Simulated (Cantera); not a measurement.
Input (Python, Cantera) and output of one run.

```python
import numpy as np
import cantera as ct

gas_names = """
    ALCL CL CL2 AL F ALF3 N
""".split()
cond_names = """
    ALCL3(s) ALCL3(L) ALN(s)
""".split()


# ... load() reads the species with a 1 bar reference pressure and builds the phases ...
species = {s.name: s for s in load("nasa_gas.yaml", gas_names) + load("nasa_condensed.yaml", cond_names)}
# Each term lists the table entries of one substance; the one whose range holds T is used.
reactions = {
    'AlCl3 = AlCl(g) + 2 Cl(g)':
        [(-1, ['ALCL3(s)', 'ALCL3(L)']), (1, ['ALCL']), (2, ['CL'])],
    '2 AlCl3 = 3 Cl2(g) + 2 Al(g)':
        [(-2, ['ALCL3(s)', 'ALCL3(L)']), (3, ['CL2']), (2, ['AL'])],
    '3 F(g) + AlN = AlF3(g) + N(g)':
        [(-3, ['F']), (-1, ['ALN(s)']), (1, ['ALF3']), (1, ['N'])],
}


def pick(names, T):
    return next(species[n] for n in names if species[n].thermo.min_temp <= T <= species[n].thermo.max_temp)


results = []
for label, terms in reactions.items():
    print(label)
    print("     T/K   dH/kJ  dS/(J/K)   dG/kJ   log10 K")
    for T in [300, 375, 385, 395, 405, 415, 425, 435, 445, 455, 465, 475]:
        used = [(nu, pick(names, T)) for nu, names in terms]
        dH = sum(nu * s.thermo.h(T) for nu, s in used) / 1e6
        dS = sum(nu * s.thermo.s(T) for nu, s in used) / 1e3
        dG = dH - T * dS / 1e3
        logK = -dG * 1e6 / (ct.gas_constant * T * np.log(10))
        results.append((label, T, dH, dS, dG, logK, [s.name for _, s in used]))
        print(f"{T:8g} {dH:8.1f} {dS:8.1f} {dG:8.1f} {logK:8.2f}")
```

Output:

```
AlCl3 = AlCl(g) + 2 Cl(g)
     T/K   dH/kJ  dS/(J/K)   dG/kJ   log10 K
     300    896.8    449.0    762.1  -132.68
     375    895.6    445.6    728.5  -101.47
     385    895.4    445.1    724.1   -98.23
     395    895.2    444.6    719.6   -95.16
     405    895.0    444.1    715.2   -92.24
     415    894.8    443.7    710.7   -89.46
     425    894.6    443.2    706.3   -86.81
     435    894.4    442.7    701.9   -84.28
     445    894.2    442.1    697.4   -81.86
     455    894.0    441.6    693.0   -79.56
     465    893.7    441.1    688.6   -77.35
     475    857.9    364.3    684.9   -75.32
2 AlCl3 = 3 Cl2(g) + 2 Al(g)
     T/K   dH/kJ  dS/(J/K)   dG/kJ   log10 K
     300   2070.6    779.5   1836.7  -319.80
     375   2067.4    770.0   1778.6  -247.74
     385   2066.9    768.7   1770.9  -240.27
     395   2066.4    767.4   1763.3  -233.17
     405   2065.9    766.1   1755.6  -226.42
     415   2065.3    764.8   1747.9  -220.00
     425   2064.8    763.5   1740.3  -213.89
     435   2064.2    762.2   1732.7  -208.05
     445   2063.6    760.8   1725.1  -202.48
     455   2063.0    759.5   1717.4  -197.16
     465   2062.4    758.2   1709.9  -192.07
     475   1990.7    604.2   1703.7  -187.35
3 F(g) + AlN = AlF3(g) + N(g)
     T/K   dH/kJ  dS/(J/K)   dG/kJ   log10 K
     300   -656.8    -66.5   -636.9   110.89
     375   -658.0    -69.9   -631.8    88.00
     385   -658.1    -70.3   -631.1    85.62
     395   -658.3    -70.7   -630.4    83.36
     405   -658.4    -71.1   -629.7    81.21
     415   -658.6    -71.4   -629.0    79.16
     425   -658.7    -71.8   -628.2    77.21
     435   -658.9    -72.1   -627.5    75.35
     445   -659.0    -72.5   -626.8    73.57
     455   -659.2    -72.8   -626.1    71.87
     465   -659.3    -73.1   -625.3    70.24
     475   -659.5    -73.4   -624.6    68.68
```

Cantera with NASA thermochemical tables; ideal gases at 1 bar, condensed phases pure. Condensed species are held in their standard states even where they would react or evaporate.
